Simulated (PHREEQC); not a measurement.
NaOH is added in steps, without added water, to 1 kg of water holding 0.0036 mol/kgw NiSO4, 0.064 mol/kgw CuCl2, 0.00026 mol/kgw HCl and 0.014 mol/kgw Na2SO4, at 25 °C. Oxygen alone is held at its pressure in air (log pO2 = -0.68). CO2 from the air is kept out. Nothing may precipitate in this run.

Base run: PHREEQC, ion-association model, wateq4f.dat. Each further column changes one thing. The table gives Cu2(OH)2+2 (mol/kgw).

| NaOH added (mol) | base | Debye-Hückel limiting law | all activity coefficients set to 1 | Davies equation for every ion | metal-ligand complexes left out |
|---|---|---|---|---|---|
| 0 | 1.38e-6 | 9.59e-7 | 1.22e-6 | ___ | 2.86e-6 |
| 0.01875 | 0.00908 | 0.00910 | 0.00900 | 0.00908 | 0.00910 |
| 0.0375 | 0.0182 | 0.0182 | 0.0178 | 0.0181 | 0.0182 |
| 0.05625 | 0.0263 | 0.0265 | 0.0248 | 0.0262 | 0.0267 |
| 0.075 | 0.0253 | 0.0254 | 0.0238 | 0.0252 | ___ |
| 0.09375 | 0.0169 | 0.0169 | ___ | 0.0168 | 0.0169 |
| 0.1125 | 0.00777 | 0.00779 | 0.00759 | 0.00776 | 0.00781 |
| 0.1313 | 5.12e-5 | 6.56e-5 | ___ | 5.06e-5 | 6.81e-5 |
| 0.15 | 4.66e-9 | ___ | 6.28e-10 | 4.38e-9 | 4.76e-9 |

Task: Fill in the missing entries.

Result: 
- 0, Davies equation for every ion: 1.40e-6
- 0.075, metal-ligand complexes left out: 0.0256
- 0.09375, all activity coefficients set to 1: 0.0163
- 0.1313, all activity coefficients set to 1: 1.99e-5
- 0.15, Debye-Hückel limiting law: 1.69e-8

In at least one series the solution becomes supersaturated in solids that the run did not let form, among them Tenorite, Brochantite, Antlerite, Atacamite, Ni(OH)2. The database's constant for dissolved Cu(OH)2 is higher than later reviews accept.
